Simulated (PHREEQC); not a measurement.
Part of a PHREEQC output (ion-association model, wateq4f.dat) (species under 1e-09 mol/kgw left out):

```
Initial solution 1.

-----------------------------Solution composition------------------------------

	Elements           Molality       Moles

	Cl                2.120e-02   2.120e-02
	Na                1.760e-04   1.760e-04
	Ni                1.060e-02   1.060e-02
	S(6)              9.880e-05   9.880e-05

----------------------------Description of solution----------------------------

                                       pH  =   4.725      Charge balance
                                       pe  =   4.000
                        Activity of water  =   0.999
                 Ionic strength (mol/kgw)  =   3.136e-02
                       Mass of water (kg)  =   1.000e+00
                 Total alkalinity (eq/kg)  =  -2.160e-05
                       Temperature (°C)  =  25.00
                  Electrical balance (eq)  =   3.159e-11
 Percent error, 100*(Cat-|An|)/(Cat+|An|)  =   0.00
                               Iterations  =   8
                                  Total H  = 1.110125e+02
                                  Total O  = 5.550661e+01

----------------------------Distribution of species----------------------------

                                               Log       Log       Log    mole V
   Species          Molality    Activity  Molality  Activity     Gamma  cm³/mol

   H+              2.157e-05   1.882e-05    -4.666    -4.725    -0.059      0.00
   H2O             5.551e+01   9.995e-01     1.744    -0.000     0.000     18.07
Cl            2.120e-02
   Cl-             2.089e-02   1.760e-02    -1.680    -1.755    -0.075     (0)
   NiCl+           2.763e-04   2.341e-04    -3.559    -3.631    -0.072     (0)
   NiCl2           1.485e-05   1.496e-05    -4.828    -4.825     0.003     (0)
Na            1.760e-04
   Na+             1.760e-04   1.495e-04    -3.755    -3.825    -0.071     (0)
   NaSO4-          2.950e-08   2.518e-08    -7.530    -7.599    -0.069     (0)
Ni            1.060e-02
   Ni+2            1.027e-02   5.297e-03    -1.988    -2.276    -0.288     (0)
   NiCl+           2.763e-04   2.341e-04    -3.559    -3.631    -0.072     (0)
   NiSO4           3.447e-05   3.472e-05    -4.463    -4.459     0.003     (0)
   NiCl2           1.485e-05   1.496e-05    -4.828    -4.825     0.003     (0)
   NiOH+           4.582e-08   3.883e-08    -7.339    -7.411    -0.072     (0)
S(6)          9.880e-05
   SO4-2           6.423e-05   3.362e-05    -4.192    -4.473    -0.281     (0)
   NiSO4           3.447e-05   3.472e-05    -4.463    -4.459     0.003     (0)
   HSO4-           7.254e-08   6.152e-08    -7.139    -7.211    -0.072     (0)
   NaSO4-          2.950e-08   2.518e-08    -7.530    -7.599    -0.069     (0)

------------------------------Saturation indices-------------------------------

  Phase               SI** log IAP   log K(298 K,   1 atm)

  Bunsenite        -5.28      7.17   12.45  NiO
  H2(g)           -17.45    -20.60   -3.15  H2
  H2O(g)           -1.51     -0.00    1.51  H2O
  Halite           -7.16     -5.58    1.58  NaCl
  Mirabilite      -11.01    -12.13   -1.11  Na2SO4:10H2O
  Morenosite       -4.39     -6.75   -2.36  NiSO4:7H2O
  Ni(OH)2          -3.63      7.17   10.80  Ni(OH)2
  Ni4(OH)6SO4     -17.23     14.77   32.00  Ni4(OH)6SO4
  O2(g)           -48.29    -51.18   -2.89  O2
  Retgersite       -4.71     -6.75   -2.04  NiSO4:6H2O
  Thenardite      -11.95    -12.12   -0.18  Na2SO4

**For a gas, SI = log10(fugacity). Fugacity = pressure * phi / 1 atm.
  For ideal gases, phi = 1.
```

Q: What share of the Ni does its main species hold, and what mean charge does dissolved Ni carry?

A: Ni+2 holds 97 % of the Ni; over all its species the charge per Ni is 1.96.

No solid was allowed to form. Rows of some solids may be left out of the saturation table. The pe isn't typed and stays at its default of 4, so the indices of metals, sulfur and redox gases mean little.
